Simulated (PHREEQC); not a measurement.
**Leach liquor: speciation**

Dissolve 29 mmol/kgw HCl, 0.7 mmol/kgw ZnSO4 and 170 mmol/kgw NiSO4 at 15 °C. Closed to the air; pH follows from the charge balance.

Equilibrium calculation in PHREEQC: ion-association model, wateq4f.dat.

### Question
Give the saturation index SI = log(IAP/K) of Goslarite (ZnSO4:7H2O), Morenosite (NiSO4:7H2O), before anything precipitates. Which could form?

### Answer
Goslarite -3.84; Morenosite -0.91. All of them are undersaturated. (pH 2.06.)
